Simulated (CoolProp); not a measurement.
The fluid at 293.15 K and 5.6 MPa is throttled through a valve to 3.5 MPa with no heat exchange. The same conditions are run with several fluids, on thermodynamics alone (safety and materials aside).

The numbers come from the reference Helmholtz-energy equation of state of each fluid (toluene: Lemmon 2006; R1123: Akasaka 2020; sulfur hexafluoride: Guder 2009; tetrahydrofuran: Fiedler 2023; n-undecane: Aleksandrov 2011) in CoolProp.

```json
[
 {"fluid": "toluene", "temperature change (K)": "?", "final density (kg/m³)": "?"},
 {"fluid": "R1123", "temperature change (K)": "-0.5", "final density (kg/m³)": "1050"},
 {"fluid": "sulfur hexafluoride", "temperature change (K)": "?", "final density (kg/m³)": "?"},
 {"fluid": "tetrahydrofuran", "temperature change (K)": "+0.9", "final density (kg/m³)": "889"},
 {"fluid": "n-undecane", "temperature change (K)": "+0.9", "final density (kg/m³)": "?"}
]
```

Question: Complete the blanks.

Answer: 
- toluene, temperature change (K): +1.0
- toluene, final density (kg/m³): 869
- sulfur hexafluoride, temperature change (K): -0.9
- sulfur hexafluoride, final density (kg/m³): 1440
- n-undecane, final density (kg/m³): 742
